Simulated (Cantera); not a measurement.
Charge: 1 mol Si, 0.035 mol CO2, 10 mol N2, equilibrated at 2075 K and 1330 Pa.

Cantera equilibrium calculation (NASA polynomials, part measured and part estimated; ideal gas, pure solids and liquids). Candidate condensed phases: C, Si, SiC, SiO2, Si2N2O, Si3N4; 34 gas species. Mutual solubility and eutectic melting of coexisting phases are not modelled. The tables' values for SiN are old estimates; treat these amounts as uncertain. Kinetics and transport are ignored.

Base state: N2 0.985, Si 0.00764, SiO 0.00470, CO 0.00219, Si2C 0.000284, Si2N 0.000235, SiN 0.000192, Si2 9.42e-5 (mole fractions); condensed: Si(l) + SiC(s).

Task: What changes in the equilibrium state with this change: Si replaced by SiC?

Result: 
```csv
species,before,after
N2,0.985,0.991
CO,0.00219,0.00618
Si,0.00764,0.00182
Si3,1.95e-5,2.64e-7
Si2,9.42e-5,5.36e-6
Si2N,0.000235,1.34e-5
"Si(l), mol",0.850,0
"SiC(s), mol",0.00981,0.972
```

Task: What changes in the equilibrium state with this change: CO2 from 0.035 to 0.082 mol?

Result: 
```csv
species,before,after
N2,0.985,0.976
SiO,0.00470,0.0109
Si,0.00764,0.00764
CO,0.00219,0.00509
Si2N,0.000235,0.000234
SiN,0.000192,0.000191
Si3,1.95e-5,1.95e-5
"Si(l), mol",0.850,0.768
"SiC(s), mol",0.00981,0.0269
```
